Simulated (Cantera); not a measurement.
Standard-state values (1 bar) from the NASA 1993 polynomials, evaluated with Cantera. Values are per mole of reaction as written; species without (g) are pure solids or liquids, kept so even where they would boil at 1 bar. NbO: taken at fixed stoichiometry.

2 NbO + 2 OH(g) ⇌ 2 NbO2 + H2(g)

```tsv
T (K)	ΔH° (kJ)	ΔS° (J/K)	ΔG° (kJ)	log10 K
300	?	?	?	?
1000	-813.8	-197.5	-616.3	32.19
1150	-800.1	-184.9	-587.5	26.69
1300	-795.2	-180.8	-560.1	22.51
1450	?	?	?	?
1600	-788.8	-176.3	-506.6	16.54
1750	-786.3	-174.9	-480.3	14.34
```

Problem. Some entries are withheld; supply them.

Solution. 
- 300, ΔH° (kJ): -829.3
- 300, ΔS° (J/K): -219.9
- 300, ΔG° (kJ): -763.3
- 300, log10 K: 132.90
- 1450, ΔH° (kJ): -791.7
- 1450, ΔS° (J/K): -178.3
- 1450, ΔG° (kJ): -533.2
- 1450, log10 K: 19.21
